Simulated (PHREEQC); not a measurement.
Dissolve 6.5e-05 mol HF, 0.0065 mol NH4HF2, 2.8e-06 mol (NH4)2SiF6 and 0.00018 mol HCl per kg of water at 65 °C. Closed to the air; pH follows from the charge balance.

All values are PHREEQC results (ion-association model, wateq4f.dat), not measurements.

Problem. Give the saturation index SI = log(IAP/K) of SiO2(a) (SiO2), Chalcedony (SiO2), Quartz (SiO2), before anything precipitates. Which could form?

Solution. SiO2(a) -4.73; Chalcedony -4.01; Quartz -3.69. All of them are undersaturated. (pH 3.49.)

Constants without temperature data keep their 25 °C values here. SiF6-2 is the database's only silicon fluoride.
